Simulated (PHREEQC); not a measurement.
KOH is added in steps, without added water, to 1 kg of water holding 0.015 mol/kgw H2SO4, 6e-05 mol/kgw H4SiO4 and 0.0038 mol/kgw CO2, at 25 °C. Oxygen alone is held at its pressure in air (log pO2 = -0.68). No CO2 enters from the air. Only these solids could form: SiO2(a).

Base run: PHREEQC, ion-association model, wateq4f.dat. Each further column changes one thing. The table gives HCO3- (mol/kgw).

```
KOH added (mol)      base  0.015 mol/kgw Na2SO4 added  H4SiO4 left out  CO2 from 0.0038 to 0.00342 mol/kgw  no solid may form
---------------  --------  --------------------------  ---------------  ----------------------------------  -----------------
0                 1.03e-7                     1.43e-7          1.03e-7                             9.29e-8            1.03e-7
0.004406          1.24e-7                     1.72e-7          1.24e-7                             1.12e-7            1.24e-7
0.008812          1.55e-7                     2.15e-7          1.55e-7                             1.39e-7            1.55e-7
0.01322           2.02e-7                     2.80e-7          2.02e-7                             1.82e-7            2.02e-7
0.01762           2.84e-7                     3.93e-7          2.84e-7                             2.56e-7            2.84e-7
0.02203           4.58e-7                     6.32e-7          4.58e-7                             4.12e-7            4.58e-7
0.02497           7.46e-7                     1.02e-6          7.46e-7                             6.71e-7            7.46e-7
0.02937           6.20e-6                     8.41e-6          6.20e-6                             5.58e-6            6.20e-6
0.03378           0.00370                     0.00366          0.00370                             0.00308            0.00370
0.03819          0.000484                    0.000411         0.000468                            0.000293           0.000484
0.04259          0.000108                     8.48e-5         0.000106                             8.49e-5           0.000108
0.047             5.80e-5                     4.57e-5          5.76e-5                             4.84e-5            5.80e-5
```

 Solids allowed in the column '0.015 mol/kgw Na2SO4 added': SiO2(a), Mirabilite, Nahcolite, Natron.
